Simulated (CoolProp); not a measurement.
The fluid at 314.86 K and 15.8 MPa flows at 0.3 m/s in a round tube of 4.6 mm bore and 1.5 µm roughness, fully developed (64/Re and Nu = 3.66 if laminar; Colebrook and Gnielinski if turbulent). The same conditions are run with several fluids, on thermodynamics alone (safety and materials aside).

Computed with CoolProp (reference Helmholtz-energy equation of state of each fluid (R1234yf: Lemmon 2022; isobutane: Bücker 2006; R245fa: Akasaka 2015; R410A: Lemmon 2003; R227EA: Lemmon 2016)). Blends and air are pseudo-pure fits.

```csv
fluid,Reynolds number,Darcy friction factor,pressure drop (Pa/m),heat-transfer coefficient (W/(m² K)),mass flow (kg/h)
R1234yf,9130,0.0321,___,816,20.2
isobutane,4750,0.0383,210,639,10.1
R245fa,___,0.0387,___,685,24.1
R410A,11500,0.0303,324,1140,19.6
R227EA,7250,___,___,708,___
```

Q: Complete the blanks.

A: 
- R1234yf, pressure drop (Pa/m): 354
- R245fa, Reynolds number: 4570
- R245fa, pressure drop (Pa/m): 508
- R227EA, Darcy friction factor: 0.0341
- R227EA, pressure drop (Pa/m): 476
- R227EA, mass flow (kg/h): 25.6

Transport values come from each fluid's own correlations; those of R1234yf, R245fa, R227EA are estimates that may be off by 10 % or more.
